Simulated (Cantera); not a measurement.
An isothermal, constant-pressure homogeneous reactor starts with 0.682 % C2H4, 1.85 % O2, 97.5 % N2, at 1300 K and 3.30 bar.

Detailed kinetics in Cantera: GRI-Mech 3.0 (53 species, 325 reactions). GRI-Mech 3.0 was tuned for natural gas; its chemistry of ethylene as a main component is partial and can be far from experiment. The temperature is held fixed by assumption; the heat of reaction is taken as removed at once.

One state of this run: x C2H4 = <1e-12; x O2 = 7.60e-10; x H2O = 0.0121; x C2H2 = <1e-12; x CH2O = 6.06e-12. x: mole fraction; the columns are a selection and need not sum to one.

### Question
Which value of t (s) does it belong to?
A) 0.0260
B) 0.00770
C) 0.296
D) 0.00419

### Answer
C, 0.296
